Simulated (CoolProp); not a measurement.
R1234ze(E) at 247.98 K and 0.00708 MPa is compressed adiabatically to 0.0205 MPa with isentropic efficiency 0.75. Each further row changes one setting.

Values from CoolProp's reference Helmholtz-energy equation of state, Thol 2016.

```csv
case,work (kJ/kg),final temperature (K),final density (kg/m³)
as stated,___,___,1.01
efficiency 1,20.1,273.0,___
efficiency 0.65,30.9,___,0.989
```

Problem. Fill in the missing entries.

Solution. 
- as stated, work (kJ/kg): 26.8
- as stated, final temperature (K): 280.9
- efficiency 1, final density (kg/m³): 1.04
- efficiency 0.65, final temperature (K): 285.7
